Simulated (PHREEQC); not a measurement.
Predominance of Fe at 25 °C: total Fe 4e-05 mol/kgw, in an inert sodium salt; pH is set by adding NaOH or an inert acid, and the ionic strength runs from 0.010 to 0.59 mol/kgw over the map. No CO2 enters from the air. The second axis is log10 of total S(6) in mol/kgw; Fe is present as Fe(3), under 0.21 atm of O2. Only these solids could form: Goethite, Jarosite-Na.  Each point names the form that holds most of the Fe.

The numbers come from PHREEQC with the ion-association model, wateq4f.dat.

**Question.** Which form predominates at each of these points? (1) pH 1, log total S(6) -0.9; (2) pH 1, log total S(6) -1.4; (3) pH 8.5, log total S(6) -2.4; (4) pH 9.25, log total S(6) -3.9.

**Answer.** (1) FeSO4+; (2) FeSO4+; (3) Goethite (solid); (4) Goethite (solid).

Phases and species missing from the database can't appear, and slow reactions may keep a real system off this map.
